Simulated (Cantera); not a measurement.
Cantera run, input and output.

```python
import numpy as np
import cantera as ct

gas = ct.Solution("gri30.yaml")
gas.TPX = 675, 60000, {'C3H8': 1, 'O2': 4.17, 'N2': 15.7}
flame = ct.FreeFlame(gas, width=0.057)
flame.set_refine_criteria(ratio=3, slope=0.08, curve=0.16)
flame.transport_model = "mixture-averaged"
flame.solve(loglevel=0, auto=True)
z, T = flame.grid, flame.T
thick = (T[-1] - T[0]) / np.gradient(T, z).max()
show = ['C3H8', 'O2', 'CH2CO', 'H2O', 'CH2', 'H2O2']
print(f"laminar burning velocity  {flame.velocity[0] * 100:.3f} cm/s")
print(f"burnt temperature         {T[-1]:.1f} K")
print(f"thermal thickness         {thick * 1e3:.4f} mm")
print(f"grid points               {len(z)}")
z0 = z[flame.heat_release_rate.argmax()]
print(f"{'z/mm':>9s}{'T/K':>9s}{'u/(m/s)':>9s}" + "".join(f"{s:>11s}" for s in show))
rows = []
for k in (-3, -2, -1.5, -1, -0.5, -0.25, 0, 0.25, 0.5, 1, 2, 4, 8):
    zz = z0 + k * thick
    rows.append([k * thick, np.interp(zz, z, T), np.interp(zz, z, flame.velocity),
                 *(np.interp(zz, z, flame.X[gas.species_index(s)]) for s in show)])
    print(f"{rows[-1][0] * 1e3:9.3f}{rows[-1][1]:9.1f}{rows[-1][2]:9.3f}" + "".join(f"{x:11.3e}" for x in rows[-1][3:]))
```

Output:

```
laminar burning velocity  210.380 cm/s
burnt temperature         2416.1 K
thermal thickness         0.3925 mm
grid points               148
     z/mm      T/K  u/(m/s)       C3H8         O2      CH2CO        H2O        CH2       H2O2
   -1.178    675.1    2.107  4.785e-02  1.995e-01  8.832e-09  3.039e-05  1.627e-17  4.340e-09
   -0.785    676.5    2.118  4.771e-02  1.987e-01  2.515e-07  3.464e-04  5.106e-14  6.725e-08
   -0.589    681.4    2.142  4.751e-02  1.975e-01  1.551e-06  1.247e-03  4.438e-12  2.781e-07
   -0.393    717.5    2.277  4.669e-02  1.925e-01  1.852e-05  6.198e-03  9.673e-10  1.541e-06
   -0.196   1027.1    3.375  3.431e-02  1.593e-01  4.439e-04  3.673e-02  8.778e-07  9.079e-06
   -0.098   1419.2    4.850  1.151e-02  1.145e-01  1.482e-03  7.157e-02  2.897e-05  1.132e-05
    0.000   1807.7    6.349  4.297e-04  6.548e-02  1.502e-03  1.063e-01  1.272e-04  1.938e-06
    0.098   2006.9    7.095  9.766e-07  3.457e-02  3.939e-04  1.260e-01  8.495e-05  3.364e-07
    0.196   2066.1    7.297  3.250e-10  2.052e-02  4.396e-05  1.332e-01  1.441e-05  1.302e-07
    0.393   2096.5    7.368  1.097e-16  1.238e-02  2.688e-07  1.341e-01  1.054e-07  1.076e-07
    0.785   2126.5    7.438  1.282e-24  9.768e-03  6.647e-11  1.326e-01  2.882e-11  9.463e-08
    1.570   2165.6    7.550  1.710e-31  8.516e-03  4.191e-15  1.342e-01  4.506e-15  8.144e-08
    3.140   2219.8    7.710  9.237e-39  7.093e-03  1.134e-17  1.379e-01  2.489e-15  6.687e-08
```

Computed with Cantera and GRI-Mech 3.0 (53 species, 325 reactions). GRI-Mech 3.0 was tuned for natural gas; its chemistry of propane as a main component is partial and can be far from experiment. Burning velocities carry a grid error of a few per cent, more on coarse grids.
